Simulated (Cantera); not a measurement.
An adiabatic, constant-pressure homogeneous reactor starts with C₂H₄ : O₂ : N₂ = 1 : 1.3 : 4.9 (molar parts), equivalence ratio 2.3, at 1675 K and 6.71 atm. Integrator tolerance rtol = 1e-08.

Detailed kinetics in Cantera: GRI-Mech 3.0 (53 species, 325 reactions). GRI-Mech 3.0 was tuned for natural gas; its chemistry of ethylene as a main component is partial and can be far from experiment.

Task: What does this change do: pressure from 6.71 atm to 4.93 atm?

Result: 
```tsv
quantity	before	after
time of steepest temperature rise	2.45 µs	3.16 µs
temperature at 0.400 s	2838 K	2826 K
equilibrium temperature	2838 K	2826 K
x(C₂H₄) at 0.400 s	<1e-12 (gas-phase equilibrium <1e-12)	<1e-12 (gas-phase equilibrium <1e-12)
x(O₂) at 0.400 s	1.11e-5 (gas-phase equilibrium 1.11e-5)	1.38e-5 (gas-phase equilibrium 1.38e-5)
x(CH₄) at 0.400 s	7.22e-10 (gas-phase equilibrium 7.95e-10)	4.01e-10 (gas-phase equilibrium 4.41e-10)
x(C₂H) at 0.400 s	<1e-12 (gas-phase equilibrium <1e-12)	<1e-12 (gas-phase equilibrium <1e-12)
x(OH) at 0.400 s	0.00144 (gas-phase equilibrium 0.00144)	0.00159 (gas-phase equilibrium 0.00159)
x(CH₂O) at 0.400 s	9.33e-8 (gas-phase equilibrium 9.33e-8)	6.81e-8 (gas-phase equilibrium 6.81e-8)
x(CH₂) at 0.400 s	1.74e-10 (gas-phase equilibrium 1.88e-10)	1.22e-10 (gas-phase equilibrium 1.32e-10)
```

Task: What does this change do: initial temperature 1675 to 1400 K?

Result: 
```tsv
quantity	before	after
time of steepest temperature rise	2.45 µs	15.5 µs
temperature at 0.400 s	2838 K	2628 K
equilibrium temperature	2838 K	2628 K
x(C₂H₄) at 0.400 s	<1e-12 (gas-phase equilibrium <1e-12)	<1e-12 (gas-phase equilibrium <1e-12)
x(O₂) at 0.400 s	1.11e-5 (gas-phase equilibrium 1.11e-5)	1.96e-6 (gas-phase equilibrium 1.96e-6)
x(CH₄) at 0.400 s	7.22e-10 (gas-phase equilibrium 7.95e-10)	1.56e-9 (gas-phase equilibrium 1.73e-9)
x(C₂H) at 0.400 s	<1e-12 (gas-phase equilibrium <1e-12)	<1e-12 (gas-phase equilibrium <1e-12)
x(OH) at 0.400 s	0.00144 (gas-phase equilibrium 0.00144)	0.000541 (gas-phase equilibrium 0.000541)
x(CH₂O) at 0.400 s	9.33e-8 (gas-phase equilibrium 9.33e-8)	9.56e-8 (gas-phase equilibrium 9.56e-8)
x(CH₂) at 0.400 s	1.74e-10 (gas-phase equilibrium 1.88e-10)	7.71e-11 (gas-phase equilibrium 8.46e-11)
```
